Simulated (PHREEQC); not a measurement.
3 g of hydrous ferric oxide (600 m²/g; 0.2 weak and 0.005 strong sites per Fe, Dzombak-Morel constants, diffuse double layer) in 1 kg of water with 0.005 mol/kgw of an inert sodium salt and 6.6 mmol/kgw CuSO4 and 0.12 mmol/kgw Na2HAsO4, at 25 °C; the pH is set by adding NaOH or the inert anion's acid. Oxygen alone is held at its pressure in air (log pO2 = -0.68). CO2 from the air is kept out. No solid was allowed to form.

Model: ion-association model, wateq4f.dat, run in PHREEQC.

Problem. Predict S sorbed (%) at pH = 4.67, 6, 10, 10.67.

Solution. 
```csv
pH,S sorbed (%)
4.67,44.2
6,29.6
10,0.2
10.67,0.0
```

Along this series the solution becomes supersaturated in solids that the run did not let form, among them Tenorite, Brochantite, Antlerite. The database has no arsenate complexes of Cu. The database's constant for dissolved Cu(OH)2 is higher than later reviews accept.
